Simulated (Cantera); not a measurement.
Charge: 1 mol Cu, 5.4 mol NH₃, 43 mol CO, equilibrated at 1 atm.

These are equilibrium values from Cantera (NASA tables, ideal gas, pure condensed phases), not measurements of a reactor. Candidate condensed phases: C, C₆H₆, C₇H₈, C₈H₁₈, Cu, CuO, Cu(OH)₂, Cu₂O, H₂O; 139 gas species. Rates play no part.

Problem. At 1448 K, list the 5 most abundant gas species with their mole fractions, and the condensed phases.

Solution. CO 0.798, H₂ 0.150, N₂ 0.0502, CO₂ 0.000691, H₂O 0.000308. Condensed: C(graphite) + Cu(l).
